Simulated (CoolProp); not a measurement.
The fluid at 298.15 K and 12.3 MPa is throttled through a valve to 1.06 MPa with no heat exchange. The same conditions are run with several fluids, on thermodynamics alone (safety and materials aside).

Computed with CoolProp (reference Helmholtz-energy equation of state of each fluid (1,2-dichloroethane: Thol 2015; isobutane: Bücker 2006; 1-butene: Lemmon 2005; tetrahydrofuran: Fiedler 2023; R141b: Lemmon 2006)).

```tsv
fluid	temperature change (K)	final density (kg/m³)
1,2-dichloroethane	+4.6	1240
isobutane	+3.3	548
1-butene	+3.5	585
tetrahydrofuran	+4.7	878
R141b	+4.4	1230
```
